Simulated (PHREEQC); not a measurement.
PHREEQC input (ion-association model, phreeqc.dat):

```
SOLUTION 1
  temp 20
  units mmol/kgw
  pH 7 charge
  N(-3) 4.9
  Si 0.63
  K 1.26
END
```

Output (species under 1e-10 mol/kgw left out):

```
Initial solution 1.

-----------------------------Solution composition------------------------------

	Elements           Molality       Moles

	K                 1.260e-03   1.260e-03
	N(-3)             4.900e-03   4.900e-03
	Si                6.300e-04   6.300e-04

----------------------------Description of solution----------------------------

                                       pH  =  11.040      Charge balance
                                       pe  =   4.000
    Specific Conductance (µS/cm,  20°C)  = 221
                        Density (g/cm³)  =   0.99827
                               Volume (L)  =   1.00194
                        Activity of water  =   1.000
                 Ionic strength (mol/kgw)  =   1.378e-03
                       Mass of water (kg)  =   1.000e+00
                 Total alkalinity (eq/kg)  =   6.160e-03
                       Temperature (°C)  =  20.00
                  Electrical balance (eq)  =  -7.056e-15
 Percent error, 100*(Cat-|An|)/(Cat+|An|)  =  -0.00
                               Iterations  =   7
                                  Total H  = 1.110300e+02
                                  Total O  = 5.550952e+01

----------------------------Distribution of species----------------------------

                                               Log       Log       Log    mole V
   Species          Molality    Activity  Molality  Activity     Gamma  cm³/mol

   OH-             7.824e-04   7.507e-04    -3.107    -3.125    -0.018     -4.32
   H2O             5.551e+01   9.999e-01     1.744    -0.000     0.000     18.05
K             1.260e-03
   K+              1.260e-03   1.209e-03    -2.900    -2.918    -0.018      8.84
N(-3)         4.900e-03
   NH3             4.786e-03   4.787e-03    -2.320    -2.320     0.000     24.19
   NH4+            1.144e-04   1.097e-04    -3.941    -3.960    -0.018     17.80
Si            6.300e-04
   H3SiO4-         5.849e-04   5.613e-04    -3.233    -3.251    -0.018     27.84
   H4SiO4          4.153e-05   4.155e-05    -4.382    -4.381     0.000     52.53
   H2SiO4-2        3.522e-06   2.994e-06    -5.453    -5.524    -0.070     (0)

------------------------------Saturation indices-------------------------------

  Phase               SI** log IAP   log K(293 K,   1 atm)

  Chalcedony       -0.77     -4.38   -3.61  SiO2
  H2(g)           -30.12    -33.21   -3.09  H2
  H2O(g)           -1.63     -0.00    1.63  H2O
  NH3(g)           -4.22     -2.32    1.90  NH3
  O2(g)           -24.75    -27.60   -2.85  O2
  Quartz           -0.33     -4.38   -4.06  SiO2
  SiO2(a)          -1.63     -4.38   -2.75  SiO2

**For a gas, SI = log10(fugacity). Fugacity = pressure * phi / 1 atm.
  For ideal gases, phi = 1.
```

No solid was allowed to form. Rows of some solids may be left out of the saturation table. The pe isn't typed and stays at its default of 4, so the indices of metals, sulfur and redox gases mean little. The printed conductance leaves out ions that have no diffusion coefficient in the database.
